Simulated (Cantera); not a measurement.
Standard-state values (1 bar) from the NASA 1993 polynomials, evaluated with Cantera. Values are per mole of reaction as written; species without (g) are pure solids or liquids, kept so even where they would boil at 1 bar.

ZrO2 + 2 N2(g) = 2 N2O(g) + Zr

| T (K) | ΔH° (kJ) | ΔS° (J/K) | ΔG° (kJ) | log10 K | condensed phases |
|---|---|---|---|---|---|
| 300 | 1260.6 | 45.2 | 1247.1 | -217.13 | ZrO2(monoclinic), Zr(α) |
| 1098 | 1256.8 | 36.9 | 1216.3 | -57.86 | ZrO2(monoclinic), Zr(α) |
| 1198 | 1260.7 | 40.4 | 1212.3 | -52.86 | ZrO2(monoclinic), Zr(β) |
| 1298 | 1260.5 | 40.2 | 1208.3 | -48.62 | ZrO2(monoclinic), Zr(β) |
| 1398 | ___ | ___ | ___ | ___ | ZrO2(monoclinic), Zr(β) |
| 1498 | 1254.2 | 35.9 | 1200.4 | -41.86 | ZrO2(tetragonal), Zr(β) |
| 1598 | 1254.7 | 36.2 | 1196.8 | -39.12 | ZrO2(tetragonal), Zr(β) |
| 1698 | 1255.2 | 36.6 | 1193.2 | -36.70 | ZrO2(tetragonal), Zr(β) |
| 1798 | 1255.9 | 37.0 | 1189.5 | -34.56 | ZrO2(tetragonal), Zr(β) |
| 1898 | ___ | ___ | ___ | ___ | ZrO2(tetragonal), Zr(β) |
| 1998 | 1257.7 | 37.9 | 1182.0 | -30.90 | ZrO2(tetragonal), Zr(β) |
| 2098 | 1258.8 | 38.5 | 1178.2 | -29.33 | ZrO2(tetragonal), Zr(β) |

Q: Fill in the missing entries.

A: 
- 1398, ΔH° (kJ): 1260.2
- 1398, ΔS° (J/K): 40.0
- 1398, ΔG° (kJ): 1204.3
- 1398, log10 K: -45.00
- 1898, ΔH° (kJ): 1256.8
- 1898, ΔS° (J/K): 37.4
- 1898, ΔG° (kJ): 1185.8
- 1898, log10 K: -32.63
